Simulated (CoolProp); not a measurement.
Properties of CF3OCH3 (HFE-143m) along the isobar 0.367 MPa (Tc = 104.8 °C, pc = 3.645 MPa, ω = 0.289).

Computed with CoolProp (reference Helmholtz-energy equation of state, Akasaka 2012).

```json
[
 {"T (°C)": "42.15", "phase": "gas", "cp (kJ/(kg K))": "1.015", "cv (kJ/(kg K))": "0.8928", "speed of sound (m/s)": "159.3", "expansivity (1/kK)": "4.172", "fugacity coefficient": "0.9293"},
 {"T (°C)": "52.65", "phase": "gas", "cp (kJ/(kg K))": "1.023", "cv (kJ/(kg K))": "0.9065", "speed of sound (m/s)": "163.0", "expansivity (1/kK)": "3.902", "fugacity coefficient": "0.9371"},
 {"T (°C)": "63.05", "phase": "gas", "cp (kJ/(kg K))": "1.033", "cv (kJ/(kg K))": "0.9208", "speed of sound (m/s)": "166.4", "expansivity (1/kK)": "3.677", "fugacity coefficient": "0.9438"},
 {"T (°C)": "73.55", "phase": "gas", "cp (kJ/(kg K))": "1.044", "cv (kJ/(kg K))": "0.9357", "speed of sound (m/s)": "169.7", "expansivity (1/kK)": "3.482", "fugacity coefficient": "0.9497"},
 {"T (°C)": "84.05", "phase": "gas", "cp (kJ/(kg K))": "1.056", "cv (kJ/(kg K))": "0.9509", "speed of sound (m/s)": "173.0", "expansivity (1/kK)": "3.312", "fugacity coefficient": "0.9547"},
 {"T (°C)": "94.55", "phase": "gas", "cp (kJ/(kg K))": "1.069", "cv (kJ/(kg K))": "0.9662", "speed of sound (m/s)": "176.0", "expansivity (1/kK)": "3.163", "fugacity coefficient": "0.9592"},
 {"T (°C)": "104.95", "phase": "gas", "cp (kJ/(kg K))": "1.083", "cv (kJ/(kg K))": "0.9815", "speed of sound (m/s)": "179.0", "expansivity (1/kK)": "3.032", "fugacity coefficient": "0.9630"},
 {"T (°C)": "115.45", "phase": "gas", "cp (kJ/(kg K))": "1.096", "cv (kJ/(kg K))": "0.9970", "speed of sound (m/s)": "181.9", "expansivity (1/kK)": "2.912", "fugacity coefficient": "0.9665"},
 {"T (°C)": "125.95", "phase": "gas", "cp (kJ/(kg K))": "1.110", "cv (kJ/(kg K))": "1.012", "speed of sound (m/s)": "184.7", "expansivity (1/kK)": "2.804", "fugacity coefficient": "0.9696"},
 {"T (°C)": "136.35", "phase": "gas", "cp (kJ/(kg K))": "1.124", "cv (kJ/(kg K))": "1.028", "speed of sound (m/s)": "187.4", "expansivity (1/kK)": "2.707", "fugacity coefficient": "0.9723"},
 {"T (°C)": "146.85", "phase": "gas", "cp (kJ/(kg K))": "1.138", "cv (kJ/(kg K))": "1.043", "speed of sound (m/s)": "190.1", "expansivity (1/kK)": "2.617", "fugacity coefficient": "0.9747"}
]
```
